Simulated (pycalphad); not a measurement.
Computed with pycalphad from the COST 507 light-alloy database (1999), at 1 atm. These are 1990s assessments: newer ones move some temperatures and phases.

Task: Which phases does Al-30 at.% Ti hold at 780 K, with what compositions and amounts?

Result: AL3M_D022 with 25.0 at.% Ti and AL2TI with 33.3 at.% Ti. The lever rule gives (30 − 25.0)/(33.3 − 25.0) = 0.60 of AL2TI and 0.40 of AL3M_D022.

Task: Which phases does Al-61 at.% Ti hold at 640 K, with what compositions and amounts?

Result: ALTI with 50.2 at.% Ti and ALM_D019 with 67.1 at.% Ti. The lever rule gives (61 − 50.2)/(67.1 − 50.2) = 0.64 of ALM_D019 and 0.36 of ALTI.

Task: Which phases does Al-35 at.% Ti hold at 920 K, with what compositions and amounts?

Result: AL2TI with 33.3 at.% Ti and ALTI with 41.8 at.% Ti. The lever rule gives (35 − 33.3)/(41.8 − 33.3) = 0.20 of ALTI and 0.80 of AL2TI.

Task: Which phases does Al-35 at.% Ti hold at 1655 K, with what compositions and amounts?

Result: liquid with 31.5 at.% Ti and ALTI with 38.2 at.% Ti. The lever rule gives (35 − 31.5)/(38.2 − 31.5) = 0.52 of ALTI and 0.48 of liquid.

Database names, with the compositions (at.%) that they take in these runs: ALTI: Al 48-62 Ti 38-52; AL3M_D022: Al 73-75 Ti 25-27; AL2TI: Al 67 Ti 33; ALM_D019: Ti 60-79 Al 21-40.
